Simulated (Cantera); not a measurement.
Cantera run:

```python
import numpy as np
import cantera as ct

gas_names = """
    C CCL CCL2 CCL3 CCL4 CH CHCL CHCL3 CH2 CH2CL2 CH3 CH3CL CH4 C2 C2CL2 C2CL4 C2CL6 C2H C2HCL
    C2H2,acetylene C2H2,vinylidene C2H3,vinyl C2H4 C2H5 C2H6 C3 C3H3,propargyl C3H4,allene C3H4,propyne
    C3H4,cyclo- C3H5,allyl C3H6,propylene C3H6,cyclo- C3H7,n-propyl C3H7,i-propyl C3H8 C4 C4H2
    C4H4,1,3-cyclo- C4H6,butadiene C4H6,2-butyne C4H6,cyclo- C4H8,1-butene C4H8,cis2-buten
    C4H8,tr2-butene C4H8,isobutene C4H8,cyclo- C4H9,n-butyl C4H9,i-butyl C4H9,s-butyl C4H9,t-butyl
    C4H10,isobutane C4H10,n-butane C5 C5H6,1,3cyclo- C5H8,cyclo- C5H10,1-pentene C5H10,cyclo-
    C5H11,pentyl C5H11,t-pentyl C5H12,n-pentane C5H12,i-pentane CH3C(CH3)2CH3 C6H2 C6H5,phenyl C6H6
    C6H10,cyclo- C6H12,1-hexene C6H12,cyclo- C6H13,n-hexyl C7H7,benzyl C7H8 C7H14,1-heptene
    C7H15,n-heptyl C7H16,n-heptane C8H8,styrene C8H10,ethylbenz C8H16,1-octene C8H17,n-octyl
    C8H18,isooctane C8H18,n-octane C9H19,n-nonyl C10H8,naphthale C10H21,n-decyl C12H9,o-bipheny
    C12H10,bipheny CL CL2 H HCL H2 Si SiC SiC2 SiC4H12 SiCL SiCL2 SiCL3 SiCL4 SiH SiHCL3 SiH2 SiH2CL2
    SiH3 SiH3CL SiH4 Si2 Si2C Si3
""".split()
cond_names = """
    C(gr) C6H6(L) C7H8(L) C8H18(L),n-octa Si(cr) Si(L) SiC(b)
""".split()


def load(file, names, dense=False):
    # The tables refer to 1 bar. Condensed volumes are neglected.
    table = {s.name: s for s in ct.Species.list_from_file(file)}
    out = []
    for n in names:
        d = dict(table[n].input_data)
        d["thermo"] = dict(d["thermo"], **{"reference-pressure": 1e5})
        if dense:
            d["equation-of-state"] = {"model": "constant-volume", "density": "1e6 g/cm^3"}
        out.append(ct.Species.from_dict(d))
    return out


gas = ct.Solution(thermo="ideal-gas", species=load("nasa_gas.yaml", gas_names))
cond = {s.name: ct.Solution(thermo="fixed-stoichiometry", species=[s], name=s.name)
        for s in load("nasa_condensed.yaml", cond_names, dense=True)}
atoms = {
    'SiH2Cl2': {'Si': 1, 'H': 2, 'CL': 2},
    'C2H4': {'C': 2, 'H': 4},
    'H2': {'H': 2},
    'CH4': {'C': 1, 'H': 4},
}
top_T = {'C(gr)': 4500, 'SiC(b)': 3050}  # K; cautious upper limits of use, not melting points


def equilibrate(T, P, feed):
    n = {}
    for name, mol in feed.items():
        for a, k in atoms[name].items():
            n[a] = n.get(a, 0.0) + k * mol
    gas.TPX = T, P, n
    mass = sum(n.values()) * gas.mean_molecular_weight
    gas.equilibrate("TP")
    valid = [c for c in cond.values() if c.min_temp <= T <= top_T.get(c.name, c.max_temp)]
    mix = ct.Mixture([(gas, mass / gas.mean_molecular_weight)] + [(c, 0.0) for c in valid])
    mix.T, mix.P = T, P
    mix.equilibrate("TP", solver="vcs", rtol=1e-11, max_steps=5000)
    return mix


results = []
feed = {'SiH2Cl2': 1, 'C2H4': 0.11, 'H2': 980, 'CH4': 2.7}  # mol
T = 1248.15  # K
for P in [100, 220, 460, 1000, 2200, 4600, 10000, 22000, 46000, 100000]:
    mix = equilibrate(T, P, feed)
    results.append((T, P, feed, dict(zip(mix.species_names, mix.species_moles))))

top = {s: max(r[3][s] / sum(r[3][g] for g in gas_names) for r in results) for s in gas_names}
cols = sorted((s for s in top if top[s] > 1e-05), key=lambda s: -top[s])[:7]
seen = [c for c in cond_names if any(r[3].get(c, 0) > 1e-12 for r in results)]
print("log10 of partial pressures in bar; condensed amounts in mol")
print(f"{'P/Pa':>10s}" + "".join(f"{s[:9]:>10s}" for s in cols + seen))
for T, P, feed, n in results:
    ng = sum(n[g] for g in gas_names)
    print(f"{P:10.4g}" + "".join(f"{np.log10(max(n[s] / ng * P / 1e5, 1e-99)):10.3f}" for s in cols)
          + "".join(f"{n.get(c, 0):10.4g}" for c in seen))
```

Output:

```
log10 of partial pressures in bar; condensed amounts in mol
      P/Pa        H2       HCL       CH4         H     C(gr)    SiC(b)
       100    -3.001    -5.694    -7.955    -7.830     1.909         1
       220    -2.658    -5.351    -7.270    -7.659     1.895         1
       460    -2.338    -5.031    -6.630    -7.499     1.869         1
      1000    -2.001    -4.694    -5.955    -7.330      1.81         1
      2200    -1.659    -4.351    -5.270    -7.159     1.679         1
      4600    -1.338    -4.031    -4.630    -6.999     1.416         1
     1e+04    -1.001    -3.693    -3.956    -6.830    0.8274         1
   2.2e+04    -0.659    -3.350    -3.368    -6.659         0         1
   4.6e+04    -0.339    -3.030    -3.048    -6.499         0    0.9999
     1e+05    -0.002    -2.693    -2.710    -6.330         0    0.9998
```

Cantera equilibrium calculation (NASA polynomials, part measured and part estimated; ideal gas, pure solids and liquids).
